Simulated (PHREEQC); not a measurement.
Part of a PHREEQC output (ion-association model, phreeqc.dat) (species under 1e-09 mol/kgw left out):

```
Initial solution 1.

-----------------------------Solution composition------------------------------

	Elements           Molality       Moles

	F                 1.369e-01   1.369e-01
	Na                1.900e-03   1.900e-03
	S(6)              3.000e-01   3.000e-01
	Si                2.200e-02   2.200e-02

----------------------------Description of solution----------------------------

                                       pH  =   0.596      Charge balance
                                       pe  =   4.000
    Specific Conductance (µS/cm,  85°C)  = 254638
                        Density (g/cm³)  =   0.98732
                               Volume (L)  =   1.04653
                        Activity of water  =   0.988
                 Ionic strength (mol/kgw)  =   3.618e-01
                       Mass of water (kg)  =   1.000e+00
                 Total alkalinity (eq/kg)  =  -7.350e-01
                       Temperature (°C)  =  85.00
                  Electrical balance (eq)  =   3.383e-10
 Percent error, 100*(Cat-|An|)/(Cat+|An|)  =   0.00
                               Iterations  =  14
                                  Total H  = 1.117180e+02
                                  Total O  = 5.673550e+01

----------------------------Distribution of species----------------------------

                                               Log       Log       Log    mole V
   Species          Molality    Activity  Molality  Activity     Gamma  cm³/mol

   H+              3.364e-01   2.537e-01    -0.473    -0.596    -0.123      0.00
   H2O             5.551e+01   9.879e-01     1.744    -0.005     0.000     18.60
F             1.369e-01
   HF              4.873e-02   5.296e-02    -1.312    -1.276     0.036     13.97
   SiF6-2          1.468e-02   3.008e-03    -1.833    -2.522    -0.688     45.42
   F-              6.743e-05   4.227e-05    -4.171    -4.374    -0.203     -2.01
   HF2-            1.347e-05   9.441e-06    -4.871    -5.025    -0.154     23.08
   NaF             2.906e-08   3.158e-08    -7.537    -7.501     0.036      8.50
Na            1.900e-03
   Na+             1.877e-03   1.298e-03    -2.727    -2.887    -0.160      0.79
   NaSO4-          2.286e-05   1.562e-05    -4.641    -4.806    -0.165     14.81
   NaF             2.906e-08   3.158e-08    -7.537    -7.501     0.036      8.50
S(6)          3.000e-01
   HSO4-           2.912e-01   2.041e-01    -0.536    -0.690    -0.154     42.07
   SO4-2           8.821e-03   1.748e-03    -2.054    -2.757    -0.703     18.39
   NaSO4-          2.286e-05   1.562e-05    -4.641    -4.806    -0.165     14.81
Si            2.200e-02
   SiF6-2          1.468e-02   3.008e-03    -1.833    -2.522    -0.688     45.42
   H4SiO4          7.320e-03   7.956e-03    -2.135    -2.099     0.036     49.23

------------------------------Saturation indices-------------------------------

  Phase               SI** log IAP   log K(358 K,   1 atm)

  Chalcedony        0.88     -2.09   -2.97  SiO2
  H2(g)            -9.43    -12.56   -3.12  H2
  H2O(g)           -0.25     -0.01    0.25  H2O
  O2(g)           -48.05    -51.16   -3.11  O2
  Quartz            1.16     -2.09   -3.24  SiO2
  SiO2(a)           0.21     -2.09   -2.30  SiO2

**For a gas, SI = log10(fugacity). Fugacity = pressure * phi / 1 atm.
  For ideal gases, phi = 1.
```

### Question
What share of the S does its main species hold, and what mean charge does dissolved S carry?

### Answer
HSO4- holds 97 % of the S; over all its species the charge per S is -1.03.

Precipitation was switched off in this run. Saturation is exceeded, for instance for SiO2(a), Quartz (slow to form); the values hold only as long as no solid forms. Away from 25 °C the constants follow the database's enthalpies or fits; those with neither stay at their 25 °C values. SiF6-2 is the database's only silicon fluoride. Rows of some solids may be left out of the saturation table. The pe isn't typed and stays at its default of 4, so the indices of metals, sulfur and redox gases mean little. The printed conductance leaves out ions that have no diffusion coefficient in the database. Solids whose constants lack an enthalpy keep their 25 °C log K in the table.
